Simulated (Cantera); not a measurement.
Input (Python, Cantera) and output of one run.

```python
import numpy as np
import cantera as ct

gas_names = """
    C CN CO CO2 C2 CCN CNC C2N2 C2O C3 C3O2 C4 C4N2 C5 N NCO NO NO2 NO3 N2 N2O O O2 O3 Si SiC SiC2 SiN
    SiO SiO2 Si2 Si2C Si2N Si3
""".split()
cond_names = """
    C(gr) Si(cr) Si(L) SiC(b) SiO2(Lqz) SiO2(hqz) SiO2(L) Si2N2O(s) Si3N4(a)
""".split()


# ... load() reads the species with a 1 bar reference pressure and builds the phases ...
atoms = {
    'SiC': {'Si': 1, 'C': 1},
    'CO2': {'C': 1, 'O': 2},
    'N2': {'N': 2},
}
top_T = {'C(gr)': 4500, 'SiC(b)': 3050, 'Si2N2O(s)': 2100, 'Si3N4(a)': 2400}  # K; cautious upper limits of use, not melting points


# ... equilibrate(T, P, feed) seeds the gas with the atoms and calls Mixture.equilibrate('TP', solver="vcs", rtol=1e-11, max_steps=5000) ...
results = []
feed = {'SiC': 1, 'CO2': 0.22, 'N2': 1}  # mol
P = 0.23  # Pa
for T in [1048, 1148, 1248, 1348, 1448, 1548, 1648, 1748, 1848, 1948, 2048]:
    mix = equilibrate(T, P, feed)
    results.append((T, P, feed, dict(zip(mix.species_names, mix.species_moles))))

top = {s: max(r[3][s] / sum(r[3][g] for g in gas_names) for r in results) for s in gas_names}
cols = sorted((s for s in top if top[s] > 0.001), key=lambda s: -top[s])[:6]
seen = [c for c in cond_names if any(r[3].get(c, 0) > 1e-12 for r in results)]
print("log10 of partial pressures in bar; condensed amounts in mol")
print(f"{'T/K':>10s}" + "".join(f"{s[:9]:>10s}" for s in cols + seen))
for T, P, feed, n in results:
    ng = sum(n[g] for g in gas_names)
    print(f"{T:10.4g}" + "".join(f"{np.log10(max(n[s] / ng * P / 1e5, 1e-99)):10.3f}" for s in cols)
          + "".join(f"{n.get(c, 0):10.4g}" for c in seen))
```

Result:

```
log10 of partial pressures in bar; condensed amounts in mol
       T/K        N2        Si        CO       SiO      SiC2      Si2C     C(gr)    SiC(b) Si2N2O(s)
      1048    -5.638   -17.915   -10.078   -13.972   -23.108   -22.989       1.1      0.12      0.44
      1148    -5.653   -15.656    -7.107   -10.656   -20.140   -20.070     1.039    0.1608    0.4196
      1248    -5.783   -13.200    -6.188    -8.325   -18.215   -17.064         0    0.8542   0.07156
      1348    -5.797   -10.880    -6.278    -6.755   -16.808   -14.280         0      0.89         0
      1448    -5.797    -9.599    -6.278    -6.756   -14.885   -12.600         0    0.8899         0
      1548    -5.797    -8.486    -6.277    -6.760   -13.212   -11.145         0     0.889         0
      1648    -5.802    -7.530    -6.272    -6.800   -11.725    -9.890         0    0.8805         0
      1748    -5.827    -6.811    -6.245    -7.066   -10.284    -8.909         0    0.8368         0
      1848    -5.856    -6.543    -6.219    -8.045    -8.631    -8.409         0    0.7803         0
      1948    -6.022    -6.053    -6.382    -8.538    -7.544    -7.785    0.7054         0         0
      2048    -6.025    -6.052    -6.382    -9.110    -7.340    -8.273     0.677         0         0
```

These are equilibrium values from Cantera (NASA tables, ideal gas, pure condensed phases), not measurements of a reactor. N2 is the only nitrogen source here; it is nearly inert below about 1500 K, so the nitride shown seldom forms there in practice. Mutual solubility and eutectic melting of coexisting phases are not modelled. The tables' values for SiN are old estimates; treat these amounts as uncertain.
